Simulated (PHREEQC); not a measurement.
PHREEQC input (ion-association model, phreeqc.dat):

```
SOLUTION 1
  temp 25
  units mmol/kgw
  pH 7 charge
  S(6) 1.9
  Na 3.8
END
USE solution 1
INCREMENTAL_REACTIONS true
KINETICS 1
  Pyrite
    -m0 0.34
    -parms 1.2 0.67 0.5 -0.11
  -steps 90000 53000 83000 132000 210000 332000 530000 830000 1.32e+06 2.1e+06 3.32e+06 5.3e+06 8.3e+06 1.32e+07 2.1e+07 3.32e+07
  -cvode true
EQUILIBRIUM_PHASES 1
  O2(g) -0.68 10
SELECTED_OUTPUT 1
  -reset false
  -pH true
  -pe true
  -ionic_strength true
  -water true
  -kinetic_reactants Pyrite
  -totals Fe Na S Fe(2) Fe(3) S(-2) S(6)
  -molalities H+ Na+ Fe+2 SO4-2 OH- O2 HSO4- S-2 HS- H2S
    NaOH NaSO4- FeOH+ Fe(OH)3- FeSO4 FeHSO4+ Fe(HS)2 Fe(HS)3- Fe+3 FeOH+2
    Fe(OH)2+ Fe(OH)3 Fe(OH)4- Fe(OH)2 Fe2(OH)2+4 Fe3(OH)4+5 FeSO4+ FeHSO4+2 Fe(SO4)2-
  -saturation_indices Pyrite Fe(OH)3(a)
PRINT
  -reset false
END
```

Selected output (columns that matter, 11 of 16 rows; time (s) added in front):

```
time (s)	pH	mu	Fe	Na	S	m_H+	m_Na+	m_SO4-2	m_OH-	m_HSO4-	si_Pyrite	si_Fe(OH)3(a)	k_Pyrite	dk_Pyrite
90000	3.6103	0.0063784	0.00013854	0.0038	0.0021771	0.00026464	0.0037718	0.0020827	4.4958e-11	3.8775e-05	-225.71	0.0998	0.33986	-0.00013854
226000	3.3377	0.0072031	0.00032237	0.0038	0.0025447	0.00049767	0.0037694	0.0023088	2.4115e-11	7.9442e-05	-224.74	-0.0981	0.33968	-0.00011066
358000	3.206	0.0078749	0.00049245	0.0038	0.0028849	0.00067594	0.0037674	0.002492	1.7873e-11	0.00011493	-224.29	-0.234	0.33951	-0.00017008
568000	3.0738	0.0088113	0.00075391	0.0038	0.0034078	0.00091968	0.0037648	0.0027474	1.3251e-11	0.00016944	-223.86	-0.4006	0.33925	-0.00026145
1.43e+06	2.8024	0.011943	0.0017677	0.0038001	0.0054354	0.0017369	0.0037564	0.0035998	7.1951e-12	0.00039867	-223.03	-0.8388	0.33823	-0.00061455
3.58e+06	2.5196	0.018172	0.0041115	0.0038002	0.010123	0.0033849	0.0037418	0.0052521	3.8394e-12	0.0010481	-222.21	-1.408	0.33589	-0.0014169
5.68e+06	2.3753	0.02345	0.0062741	0.0038002	0.014448	0.004769	0.0037312	0.0065918	2.7978e-12	0.001758	-221.81	-1.7281	0.33373	-0.0021624
9e+06	2.2327	0.031012	0.0095466	0.0038003	0.020993	0.006704	0.0037183	0.0084217	2.0532e-12	0.0029659	-221.41	-2.0563	0.33045	-0.003272
2.26e+07	1.958	0.057515	0.021955	0.0038008	0.045811	0.01299	0.0036849	0.014225	1.1445e-12	0.0083065	-220.65	-2.7058	0.31805	-0.0074205
5.68e+07	1.7051	0.11256	0.049699	0.0038017	0.1013	0.02403	0.0036414	0.024608	6.8071e-13	0.021818	-219.95	-3.3119	0.29032	-0.016578
9e+07	1.59	0.15903	0.073822	0.0038025	0.14955	0.03187	0.0036155	0.032512	5.412e-13	0.034118	-219.63	-3.5907	0.26623	-0.024096
```

Along this series the solution becomes supersaturated in solids that the run did not let form, among them Fe(OH)3(a).
